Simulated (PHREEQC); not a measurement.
Make-up at 25 °C: 1.9 mmol/kgw NaH2PO4 and 1.1 mmol/kgw CdCl2. It is in equilibrium with CO2 at log p = -1 (atm). Otherwise closed; pH follows from the charge balance.

Model: ion-association model, wateq4f.dat, run in PHREEQC.

This is a speciation only: nothing precipitates in the calculation.

**Question.** Predict the pH.

**Answer.** pH 4.43.

**Question.** In which forms is Cd present?

**Answer.** Cd+2 87 %, CdCl+ 13 % of the Cd.

H3PO4, which wateq4f.dat lacks, is added to it with the constant of phreeqc.dat. The database has no phosphate complexes of Cd.
